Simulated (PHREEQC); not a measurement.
0.039 mol of Quartz (SiO2) reacts with 1 kg of water at 40 °C by the database's rate law, with 2 m² per mol, salt factor 1. O2 is buffered at 0.21 atm. No CO2 enters from the air. No other solid was allowed to form.

Computed with PHREEQC (ion-association model, phreeqc.dat).

Q: Predict SI of Quartz at time (s) = 500000, 7920000, 1.99e7, 1.99e8.

A: 
```tsv
time (s)	SI of Quartz
500000	-4.58
7920000	-3.38
1.99e7	-2.98
1.99e8	-1.98
```

Away from 25 °C the constants follow the database's enthalpies or fits; those with neither stay at their 25 °C values.
